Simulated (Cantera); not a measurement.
Standard-state values (1 bar) from the NASA 1993 polynomials, evaluated with Cantera. Values are per mole of reaction as written; species without (g) are pure solids or liquids, kept so even where they would boil at 1 bar.

3 Li(g) + NF₃(g) ⇌ 3 F(g) + Li₃N, with ΔH° = -272.5 kJ and ΔS° = -138.1 J/K at 300 K.

Q: How far is the shortcut ΔG° ≈ ΔH°(300 K) − T·ΔS°(300 K) from the full temperature-dependent value at 498, 548, 598, 648, 698, 748, 798, 848, 898, 948 K?

A: 
| T (K) | shortcut (kJ) | full (kJ) | difference (kJ) | difference in log10 K |
|---|---|---|---|---|
| 498 | -203.8 | -205.3 | 1.6 | -0.17 |
| 548 | -196.9 | -199.3 | 2.4 | -0.23 |
| 598 | -190.0 | -193.4 | 3.4 | -0.30 |
| 648 | -183.1 | -187.6 | 4.6 | -0.37 |
| 698 | -176.1 | -182.0 | 5.9 | -0.44 |
| 748 | -169.2 | -176.6 | 7.3 | -0.51 |
| 798 | -162.3 | -171.3 | 8.9 | -0.58 |
| 848 | -155.4 | -166.1 | 10.7 | -0.66 |
| 898 | -148.5 | -161.1 | 12.6 | -0.73 |
| 948 | -141.6 | -156.3 | 14.7 | -0.81 |
The shortcut ignores the heat-capacity change of the reaction.
